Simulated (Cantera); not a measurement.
Predominance diagram of Fe at 652 °C against the partial pressures of O2 and S2 (log10, bar). Source: NASA polynomial tables (part measured, part estimated), evaluated in Cantera. Candidates: Fe(α), FeO(s), FeS(s), FeSO4(s), FeS2(s), Fe2O3(s), Fe2(SO4)3(s), Fe3O4(s). Only these pure phases compete in this equilibrium. FeO, FeS: taken at fixed stoichiometry.

```
log p(S2) \ log p(O2)
        columns: -13, -12.2, -11.4, -10.6, -9.8, -8.9, -8.1, -7.3, -6.5, -5.7, -4.9, -4.1, -3.2, -2.4, -1.6, -0.8, 0
      0  A A A A A A A A A A A A A A A A A
   -1.6  A A A A A A A A A A A A A A A A A
   -3.3  A A A A A A A A A A A A A A A A A
   -4.9  A A A A A A A A A A A A A A A A A
   -6.6  B A A A A A A A A A A A A A A A A
   -8.2  B C A A A A A A A A A A A A A A A
   -9.9  B C C A A A A A A A A A A A A A A
  -11.5  B C C C A A A A A A A A A A A A A
  -13.1  B C C C C A A A A A A A A A A A A
  -14.8  B C C C C C A A A A A A A A A A A
  -16.4  B C C C C C C A A A A A A A A A A
  -18.1  B C C C C C C C A A A A A A A A A
  -19.7  B C C C C C C C C A A A A A A A A
  -21.4  B C C C C C C C C C A A A A A A A
    -23  B C C C C C C C C C C A A A A A A
```

A: out of reach (another gas would pass 10 bar, or a non-metal would condense); B: Fe3O4(s); C: Fe2O3(s).
